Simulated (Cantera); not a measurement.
A closed system holds: 1 mol CH3SiCl3, a varied amount of H2, at 1.33 mbar.

These are equilibrium values from Cantera (NASA tables, ideal gas, pure condensed phases), not measurements of a reactor. Candidate condensed phases: C, C6H6, C7H8, C8H18, Si, SiC; 109 gas species. The feed counts by its element totals alone. The tables' values for SiCl3 are old estimates. Equilibrium is a limit: real reactors are often held back by kinetics, nucleation or transport.

Stable condensed phases, one row left out:

```
T in K \ n(H2) in mol
         6.6  12  23  42  78 150 270 500 930
   2600    A   A   B   B   B   B   B   B   B
   2400    A   A   A   A   B   B   B   B   B
   2300    A   A   A   A   A   B   B   B   B
   2200    C   C   A   A   A   A   B   B   B
   2100    C   C   C   C   C   A   A   B   B
   2000    C   C   C   C   C   C   C   A   B
   1900    C   C   C   C   D   D   D   D   D
   1800    C   C   C   C   D   D   D   D   D
```

A: C; B: gas only; C: C + SiC; D: SiC.

Problem. Give the row for 2500 K.

Solution. 6.6: C; 12: C; 23: C; 42: gas only; 78: gas only; 150: gas only; 270: gas only; 500: gas only; 930: gas only.
